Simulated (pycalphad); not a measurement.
The Mg-Zn system

All values are pycalphad results on the COST 507 light-alloy database (1999) (1 atm), not direct measurements. The data set is of 1999 and partly superseded.

Phases 1 to 3 are ordered by rising Zn content. The map covers 350 K to 1150 K; reactions that its mapper missed or could not classify are not listed.

```csv
reaction on cooling,T (K),Zn in phase 1 (wt.%),Zn in phase 2 (wt.%),Zn in phase 3 (wt.%)
LAVES_C14 + liquid → MG2ZN11,654.4,84.6,93.7,96.6
liquid → MG2ZN11 + hcp (Zn),640.4,93.7,97.3,99.89
liquid + MG2ZN3 → MGZN,?,53.1,74.5,80.1
liquid → MG7ZN3 + MGZN,?,51.3,?,74.5
```

### Question
Complete the blanks.

### Answer

- liquid + MG2ZN3 → MGZN, T (K): 620.2
- liquid → MG7ZN3 + MGZN, T (K): 614.1
- liquid → MG7ZN3 + MGZN, Zn in phase 2 (wt.%): 52.4

Database names, with the compositions (at.%) that they take in these runs: LAVES_C14: Zn 66 Mg 33; MG2ZN3: Zn 60 Mg 40; MG2ZN11: Zn 85 Mg 15; MGZN: Zn 52 Mg 48; MG7ZN3: Mg 72 Zn 28.
